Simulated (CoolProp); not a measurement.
The fluid at 461.25 K and 0.0766 MPa expands adiabatically to 0.00531 MPa with isentropic efficiency 0.85. The same conditions are run with several fluids, on thermodynamics alone (safety and materials aside).

Values from CoolProp's reference Helmholtz-energy equation of state of each fluid (toluene: Lemmon 2006; acetone: Lemmon 2006; n-heptane: Span 2003; hydrogen chloride: Thol 2018; dimethyl carbonate: Zhou 2011).

| fluid | work (kJ/kg) | final temperature (K) | final density (kg/m³) |
|---|---|---|---|
| toluene | 87.2 | 406.7 | 0.145 |
| acetone | 133 | 379.1 | 0.0980 |
| n-heptane | 82.1 | ? | 0.151 |
| hydrogen chloride | ? | ? | 0.0924 |
| dimethyl carbonate | 88.8 | ? | 0.143 |

**Question.** What belongs in the gaps?

**Answer.** 
- n-heptane, final temperature (K): 424.4
- hydrogen chloride, work (kJ/kg): 167
- hydrogen chloride, final temperature (K): 252.2
- dimethyl carbonate, final temperature (K): 401.9
